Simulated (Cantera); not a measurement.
What does this Cantera script print?

```python
import numpy as np
import cantera as ct

gas = ct.Solution("gri30.yaml")
gas.TPX = 425, 54000, {'CH4': 1, 'O2': 1.67, 'N2': 6.27}
flame = ct.FreeFlame(gas, width=0.062)
flame.set_refine_criteria(ratio=3, slope=0.08, curve=0.16)
flame.transport_model = "mixture-averaged"
flame.solve(loglevel=0, auto=True)
z, T = flame.grid, flame.T
thick = (T[-1] - T[0]) / np.gradient(T, z).max()
show = ['CH4', 'O2', 'H2', 'H2O2', 'CH2CO', 'CO']
print(f"laminar burning velocity  {flame.velocity[0] * 100:.3f} cm/s")
print(f"burnt temperature         {T[-1]:.1f} K")
print(f"thermal thickness         {thick * 1e3:.4f} mm")
print(f"grid points               {len(z)}")
z0 = z[flame.heat_release_rate.argmax()]
print(f"{'z/mm':>9s}{'T/K':>9s}{'u/(m/s)':>9s}" + "".join(f"{s:>11s}" for s in show))
rows = []
for k in (-3, -2, -1.5, -1, -0.5, -0.25, 0, 0.25, 0.5, 1, 2, 4, 8):
    zz = z0 + k * thick
    rows.append([k * thick, np.interp(zz, z, T), np.interp(zz, z, flame.velocity),
                 *(np.interp(zz, z, flame.X[gas.species_index(s)]) for s in show)])
    print(f"{rows[-1][0] * 1e3:9.3f}{rows[-1][1]:9.1f}{rows[-1][2]:9.3f}" + "".join(f"{x:11.3e}" for x in rows[-1][3:]))
```

Result:

```
laminar burning velocity  74.628 cm/s
burnt temperature         2214.9 K
thermal thickness         0.6499 mm
grid points               157
     z/mm      T/K  u/(m/s)        CH4         O2         H2       H2O2      CH2CO         CO
   -1.950    425.1    0.747  1.117e-01  1.866e-01  1.173e-03  5.413e-09  1.187e-10  1.507e-06
   -1.300    426.7    0.752  1.113e-01  1.860e-01  4.025e-03  1.042e-07  4.646e-09  2.926e-05
   -0.975    434.7    0.769  1.103e-01  1.849e-01  7.904e-03  6.227e-07  4.799e-08  1.824e-04
   -0.650    511.1    0.913  1.046e-01  1.791e-01  1.633e-02  4.872e-06  1.334e-06  2.042e-03
   -0.325    987.0    1.800  7.212e-02  1.405e-01  2.997e-02  9.297e-06  4.110e-05  1.920e-02
   -0.162   1418.5    2.621  3.874e-02  9.589e-02  3.649e-02  4.959e-06  1.355e-04  4.073e-02
    0.000   1790.5    3.341  9.742e-03  4.769e-02  3.821e-02  1.025e-06  1.360e-04  6.208e-02
    0.162   1949.7    3.642  9.357e-04  1.991e-02  3.363e-02  2.041e-07  2.526e-05  6.555e-02
    0.325   1988.1    3.703  4.886e-05  9.910e-03  3.029e-02  1.126e-07  1.484e-06  5.931e-02
    0.650   2013.7    3.734  1.608e-07  5.625e-03  2.974e-02  9.764e-08  5.122e-09  5.151e-02
    1.300   2043.1    3.776  2.049e-11  4.355e-03  3.001e-02  8.178e-08  1.217e-12  4.816e-02
    2.599   2081.2    3.837  3.655e-15  3.357e-03  2.939e-02  6.425e-08  5.682e-17  4.750e-02
    5.199   2125.9    3.908  3.198e-15  2.221e-03  2.842e-02  4.578e-08  1.268e-17  4.703e-02
```

Cantera simulation using GRI-Mech 3.0 (53 species, 325 reactions); the numbers are that mechanism's predictions, not measurements. Burning velocities carry a grid error of a few per cent, more on coarse grids.
